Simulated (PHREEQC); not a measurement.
Predominance of Al at 25 °C: total Al 9e-06 mol/kgw, in an inert sodium salt; pH is set by adding NaOH or an inert acid, and the ionic strength runs from 0.10 to 0.67 mol/kgw over the map. No CO2 enters from the air. The second axis is log10 of total S(6) in mol/kgw; Al is present as Al, under 0.21 atm of O2. The run lets Gibbsite, Basaluminite precipitate or redissolve, and no other solid.  Each point names the form that holds most of the Al.

Model: ion-association model, wateq4f.dat, run in PHREEQC.

```
log total S(6) | pH from 4 to 13 in steps of 0.56
  -0.9 | 44411111122222222
 -1.23 | 44111111122222222
 -1.57 | 44111111112222222
  -1.9 | 44111111112222222
 -2.23 | 44111111112222222
 -2.57 | 33111111112222222
  -2.9 | 33111111112222222
 -3.23 | 33111111112222222
 -3.57 | 33111111112222222
  -3.9 | 33111111112222222
 -4.23 | 33111111112222222
 -4.57 | 33111111112222222
  -4.9 | 33111111112222222
```

Key: 1 = Gibbsite (solid), 2 = Al(OH)4-, 3 = Al+3, 4 = AlSO4+.

Phases and species missing from the database can't appear, and slow reactions may keep a real system off this map.
